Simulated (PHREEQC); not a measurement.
Part of a PHREEQC output (ion-association model, wateq4f.dat) (species under 1e-09 mol/kgw left out):

```
Initial solution 1.

-----------------------------Solution composition------------------------------

	Elements           Molality       Moles

	B                 7.200e-03   7.200e-03
	Cl                3.400e-01   3.400e-01
	Cu(2)             1.700e-01   1.700e-01
	N(5)              7.800e-04   7.800e-04

----------------------------Description of solution----------------------------

                                       pH  =   3.220      Charge balance
                                       pe  =   4.000
                        Activity of water  =   0.992
                 Ionic strength (mol/kgw)  =   3.919e-01
                       Mass of water (kg)  =   1.000e+00
                 Total alkalinity (eq/kg)  =  -7.800e-04
                       Temperature (°C)  =  45.00
                  Electrical balance (eq)  =   1.798e-09
 Percent error, 100*(Cat-|An|)/(Cat+|An|)  =   0.00
                               Iterations  =   7
                                  Total H  = 1.110348e+02
                                  Total O  = 5.553016e+01

----------------------------Distribution of species----------------------------

                                               Log       Log       Log    mole V
   Species          Molality    Activity  Molality  Activity     Gamma  cm³/mol

   H+              7.854e-04   6.021e-04    -3.105    -3.220    -0.115      0.00
   H2O             5.551e+01   9.922e-01     1.744    -0.003     0.000     18.19
B             7.200e-03
   H3BO3           7.200e-03   7.880e-03    -2.143    -2.103     0.039     (0)
   H2BO3-          1.752e-08   1.060e-08    -7.757    -7.975    -0.218     (0)
Cl            3.400e-01
   Cl-             2.786e-01   1.816e-01    -0.555    -0.741    -0.186     (0)
   CuCl+           5.366e-02   3.537e-02    -1.270    -1.451    -0.181     (0)
   CuCl2           3.859e-03   4.224e-03    -2.413    -2.374     0.039     (0)
   CuCl3-          5.753e-06   3.793e-06    -5.240    -5.421    -0.181     (0)
   CuCl4-2         2.380e-08   5.327e-09    -7.623    -8.274    -0.650     (0)
Cu(2)         1.700e-01
   Cu+2            1.125e-01   2.891e-02    -0.949    -1.539    -0.590     (0)
   CuCl+           5.366e-02   3.537e-02    -1.270    -1.451    -0.181     (0)
   CuCl2           3.859e-03   4.224e-03    -2.413    -2.374     0.039     (0)
   CuCl3-          5.753e-06   3.793e-06    -5.240    -5.421    -0.181     (0)
   Cu2(OH)2+2      2.352e-06   6.387e-07    -5.629    -6.195    -0.566     (0)
   CuOH+           7.227e-07   4.765e-07    -6.141    -6.322    -0.181     (0)
   CuCl4-2         2.380e-08   5.327e-09    -7.623    -8.274    -0.650     (0)
   Cu(OH)2         1.499e-09   1.641e-09    -8.824    -8.785     0.039     (0)
N(5)          7.800e-04
   NO3-            7.800e-04   4.875e-04    -3.108    -3.312    -0.204     (0)

------------------------------Saturation indices-------------------------------

  Phase               SI** log IAP   log K(318 K,   1 atm)

  Atacamite        -0.65      5.83    6.48  Cu2(OH)3Cl
  Cu(OH)2          -3.04      4.89    7.94  Cu(OH)2
  Cu2(OH)3NO3      -5.18      3.26    8.44  Cu2(OH)3NO3
  H2(g)           -14.44    -17.67   -3.23  H2
  H2O(g)           -1.03     -0.00    1.03  H2O
  Melanothallite   -6.18     -3.02    3.16  CuCl2
  O2(g)           -47.99    -50.99   -3.01  O2
  Tenorite         -2.02      4.90    6.92  CuO

**For a gas, SI = log10(fugacity). Fugacity = pressure * phi / 1 atm.
  For ideal gases, phi = 1.
```

**Question.** What share of the Cu does its main species hold, and what mean charge does dissolved Cu carry?

**Answer.** Cu+2 holds 66 % of the Cu; over all its species the charge per Cu is 1.64.

Precipitation was switched off in this run. Complexes and solids missing from the database can't appear. At this temperature some constants are extrapolated from 25 °C, and those without enthalpy data are left unchanged. Rows of some solids may be left out of the saturation table. The pe isn't typed and stays at its default of 4, so the indices of metals, sulfur and redox gases mean little. Solids whose constants lack an enthalpy keep their 25 °C log K in the table.
